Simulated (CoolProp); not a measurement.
Isopentane at 261.19 K and 1.89 MPa is throttled through a valve to 0.288 MPa with no heat exchange. Each further row changes one setting.

Values from CoolProp's reference Helmholtz-energy equation of state, Lemmon 2006. It is a short technical equation, of lower accuracy than the large ones.

```csv
case,temperature change (K),final density (kg/m³)
as stated,+0.7,651
outlet pressure 0.0864 MPa,+0.8,650
outlet pressure 0.374 MPa,+0.7,651
```
